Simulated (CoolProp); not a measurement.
A single-stage vapour-compression cycle with the fluid: evaporating at 213.15 K (dew point), condensing at 268.15 K (bubble point), superheat 0 K, subcooling 0 K, compressor efficiency 0.85, no pressure losses. The same conditions are run with several fluids, on thermodynamics alone (safety and materials aside).

The numbers come from the reference Helmholtz-energy equation of state of each fluid (R143a: Lemmon and Jacobsen 2000; dimethyl ether: Wu 2011; ethylene: Smukala 2000; hydrogen chloride: Thol 2018; carbonyl sulfide: Lemmon 2006; CHF3 (R23): Penoncello 2003) in CoolProp.

Question: Rank R143a, dimethyl ether, ethylene, hydrogen chloride, carbonyl sulfide, CHF3 (R23) by cooling COP, highest first.

Answer: dimethyl ether (2.70), carbonyl sulfide (2.64), R143a (2.56), hydrogen chloride (2.41), CHF3 (R23) (2.29), ethylene (1.98)

| fluid | pressure ratio | discharge temperature (K) | refrigerating effect (kJ/kg) | volumetric capacity (kJ/m³) |
|---|---|---|---|---|
| R143a | 9.96 | 296.3 | 160 | 415 |
| dimethyl ether | 13.7 | 321.2 | 381 | 162 |
| ethylene | 4.84 | 318.4 | 234 | 3230 |
| hydrogen chloride | 6.50 | 383.8 | 316 | 2430 |
| carbonyl sulfide | 8.91 | 357.6 | 249 | 540 |
| CHF3 (R23) | 6.97 | 318.7 | 141 | 1900 |
